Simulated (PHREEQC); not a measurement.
0.28 mol of Pyrite (FeS2) reacts with 1 kg of water at 25 °C by the database's rate law, with log area 0.1 (m² per mol), exponents 0.67, 0.5 (O2) and -0.11 (H+). Oxygen is held at 0.21 atm. CO2 from the air is kept out. Precipitation was switched off in this run.

Equilibrium calculation in PHREEQC: ion-association model, phreeqc.dat.

| time (s) | pH | dissolved Fe (mol/kgw) | dissolved S (mol/kgw) |
|---|---|---|---|
| 300 | 6.61 | 6.12e-8 | 1.22e-7 |
| 754 | … | 1.47e-7 | 2.93e-7 |
| 1190 | … | 2.24e-7 | 4.48e-7 |
| 1890 | … | 3.44e-7 | 6.87e-7 |
| 4750 | … | 7.99e-7 | 1.60e-6 |
| 11900 | 5.26 | 1.84e-6 | 3.68e-6 |
| 18900 | … | 2.80e-6 | 5.61e-6 |
| 30000 | … | 4.26e-6 | 8.52e-6 |
| 75400 | 4.55 | 9.81e-6 | 1.96e-5 |
| 189000 | … | 2.25e-5 | 4.51e-5 |
| 300000 | 4.03 | 3.42e-5 | 6.84e-5 |

What belongs in the gaps?


- 754, pH: 6.31
- 1190, pH: 6.14
- 1890, pH: 5.97
- 4750, pH: 5.61
- 18900, pH: 5.08
- 30000, pH: 4.90
- 189000, pH: 4.20

Along this series the solution becomes supersaturated in solids that the run did not let form, among them Fe(OH)3(a).
